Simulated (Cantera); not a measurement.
## Thermodynamics of silicon oxide and oxynitride deposition, feed Si2H6 + N2O + H2

A closed system holds: 1 mol Si2H6, a varied amount of N2O, 0.15 mol H2, held at 0.00640 bar.

Cantera equilibrium calculation (NASA polynomials, part measured and part estimated; ideal gas, pure solids and liquids). Candidate condensed phases: H2O, Si, SiO2, Si2N2O, Si3N4; 35 gas species. The feed counts by its element totals alone. Mutual solubility and eutectic melting of coexisting phases are not modelled. The tables hold silica as quartz up to 1696 K and as liquid above; real silica turns to tridymite and cristobalite and melts near 1996 K. Rates play no part.

Question: Map the stable condensed phases over T = 873, 973, 1073, 1173, 1273, 1373, 1473, 1573, 1673, 1773, 1873, 1973, 2073 K and n(N2O) in mol = 0.8, 1.1, 1.4, 1.9, 2.5, 3.4, 4.5, 6, 8, 11, 14, 19.

Answer: 
```
T in K \ n(N2O) in mol
         0.8 1.1 1.4 1.9 2.5 3.4 4.5   6   8  11  14  19
   2073    A   A   A   B   C   C   C   C   C   C   C   C
   1973    A   A   A   A   C   C   C   C   C   C   C   C
   1873    A   A   A   A   C   C   C   C   C   C   C   C
   1773    A   D   D   E   C   C   C   C   C   C   C   C
   1673    D   E   E   F   F   C   C   C   C   C   C   C
   1573    D   F   F   F   F   F   C   C   C   C   C   C
   1473    D   F   F   F   F   F   C   C   C   C   C   C
   1373    D   F   F   F   F   F   C   C   C   C   C   C
   1273    D   F   F   F   F   F   C   C   C   C   C   C
   1173    D   F   F   F   F   F   C   C   C   C   C   C
   1073    D   F   F   F   F   F   C   C   C   C   C   C
    973    D   F   F   F   F   F   C   C   C   C   C   C
    873    D   F   F   F   F   F   C   C   C   C   C   C
```
A: Si; B: gas only; C: SiO2; D: Si + Si2N2O; E: Si2N2O; F: SiO2 + Si2N2O.
